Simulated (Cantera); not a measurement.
Cantera run:

```python
import numpy as np
import cantera as ct

gas_names = """
    NbO2 O H2O H2
""".split()
cond_names = """
    NbO(s) NbO(L) NbO2(I) NbO2(II) NbO2(III) NbO2(L) Nb2O5(s) Nb2O5(L)
""".split()


# ... load() reads the species with a 1 bar reference pressure and builds the phases ...
species = {s.name: s for s in load("nasa_gas.yaml", gas_names) + load("nasa_condensed.yaml", cond_names)}
# Each term lists the table entries of one substance; the one whose range holds T is used.
reactions = {
    'NbO2(g) = O(g) + NbO':
        [(-1, ['NbO2']), (1, ['O']), (1, ['NbO(s)', 'NbO(L)'])],
    'H2O(g) + 2 NbO2 = Nb2O5 + H2(g)':
        [(-1, ['H2O']), (-2, ['NbO2(I)', 'NbO2(II)', 'NbO2(III)', 'NbO2(L)']), (1, ['Nb2O5(s)', 'Nb2O5(L)']), (1, ['H2'])],
}


def pick(names, T):
    return next(species[n] for n in names if species[n].thermo.min_temp <= T <= species[n].thermo.max_temp)


results = []
for label, terms in reactions.items():
    print(label)
    print("     T/K   dH/kJ  dS/(J/K)   dG/kJ   log10 K")
    for T in [300, 498, 523, 548, 573, 598, 623, 648, 673, 698]:
        used = [(nu, pick(names, T)) for nu, names in terms]
        dH = sum(nu * s.thermo.h(T) for nu, s in used) / 1e6
        dS = sum(nu * s.thermo.s(T) for nu, s in used) / 1e3
        dG = dH - T * dS / 1e3
        logK = -dG * 1e6 / (ct.gas_constant * T * np.log(10))
        results.append((label, T, dH, dS, dG, logK, [s.name for _, s in used]))
        print(f"{T:8g} {dH:8.1f} {dS:8.1f} {dG:8.1f} {logK:8.2f}")
```

Output:

```
NbO2(g) = O(g) + NbO
     T/K   dH/kJ  dS/(J/K)   dG/kJ   log10 K
     300     29.5    -65.7     49.3    -8.58
     498     33.1    -56.6     61.3    -6.43
     523     33.5    -55.7     62.7    -6.26
     548     33.9    -55.0     64.1    -6.11
     573     34.3    -54.2     65.4    -5.96
     598     34.7    -53.5     66.8    -5.83
     623     35.1    -52.9     68.1    -5.71
     648     35.5    -52.3     69.4    -5.60
     673     35.9    -51.7     70.7    -5.49
     698     36.3    -51.1     72.0    -5.39
H2O(g) + 2 NbO2 = Nb2O5 + H2(g)
     T/K   dH/kJ  dS/(J/K)   dG/kJ   log10 K
     300    -67.8    -29.7    -58.9    10.25
     498    -65.5    -23.8    -53.6     5.63
     523    -65.2    -23.2    -53.1     5.30
     548    -64.9    -22.6    -52.5     5.00
     573    -64.6    -22.1    -51.9     4.73
     598    -64.3    -21.6    -51.4     4.49
     623    -64.0    -21.1    -50.8     4.26
     648    -63.7    -20.7    -50.3     4.06
     673    -63.5    -20.4    -49.8     3.87
     698    -63.3    -20.0    -49.3     3.69
```

Standard-state values (1 bar) from the NASA 1993 polynomials, evaluated with Cantera. NbO: taken at fixed stoichiometry. Condensed species are held in their standard states even where they would react or evaporate.
